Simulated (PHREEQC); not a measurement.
Predominance of Fe at 25 °C: total Fe 0.005 mol/kgw, F 0.0014, in an inert sodium salt; pH is set by adding NaOH or an inert acid, and the ionic strength runs from 0.12 to 0.27 mol/kgw over the map. No CO2 enters from the air. The second axis is pe, inside the stability field of water, with full redox equilibrium. Only these solids could form: Goethite, Magnetite.  Each point names the form that holds most of the Fe.

All values are PHREEQC results (ion-association model, wateq4f.dat), not measurements.

### Question
Which form predominates at each of these points? (1) pH 11, pe 3 (Eh 0.18 V); (2) pH 9, pe -6 (Eh -0.35 V); (3) pH 3, pe 0 (Eh 0.00 V); (4) pH 7, pe -2 (Eh -0.12 V); (5) pH 5, pe 11 (Eh 0.65 V); (6) pH 3, pe 1 (Eh 0.06 V).

### Answer
(1) Goethite (solid); (2) Magnetite (solid); (3) Fe+2; (4) Magnetite (solid); (5) Goethite (solid); (6) Fe+2.

Phases and species missing from the database can't appear, and slow reactions may keep a real system off this map. Fluoro complexes past AlF4- and FeF3 are missing from the database. Solid Fe(OH)2 and iron metal are not in the database.
